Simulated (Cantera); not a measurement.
Dilute partial oxidation

An isothermal, constant-pressure homogeneous reactor starts with C2H6 : O2 : N2 = 0.012 : 0.012 : 1 (molar parts), at 900 K and 930000 Pa.

Cantera simulation using GRI-Mech 3.0 (53 species, 325 reactions); the numbers are that mechanism's predictions, not measurements. Below about 1000 K GRI-Mech 3.0 lacks low-temperature oxidation paths.

```csv
t (s),x C2H6,x O2,x NO,x CO,x O
2.00e-6,0.0117,0.0117,<1e-12,<1e-12,<1e-12
8.25e-6,0.0117,0.0117,<1e-12,<1e-12,<1e-12
3.40e-5,0.0117,0.0117,<1e-12,<1e-12,<1e-12
0.000140,0.0117,0.0117,<1e-12,<1e-12,<1e-12
0.000579,0.0117,0.0117,<1e-12,<1e-12,<1e-12
0.00239,0.0117,0.0117,<1e-12,<1e-12,<1e-12
0.00985,0.0117,0.0117,<1e-12,<1e-12,<1e-12
0.0406,0.0117,0.0117,<1e-12,<1e-12,<1e-12
0.168,0.0117,0.0117,<1e-12,3.78e-12,<1e-12
0.691,0.0117,0.0117,<1e-12,2.90e-10,<1e-12
2.85,0.0117,0.0117,<1e-12,2.79e-8,<1e-12
11.8,0.000943,3.26e-9,<1e-12,0.00565,<1e-12
48.5,0.000913,<1e-12,<1e-12,0.00578,<1e-12
200,0.000836,<1e-12,<1e-12,0.00602,<1e-12
```
x: mole fraction; the columns are a selection and need not sum to one.

Equilibrium at this temperature and pressure: C2H6 7.76e-8, O2 <1e-12, NO <1e-12, CO 0.0147, O <1e-12 (gas phase only).
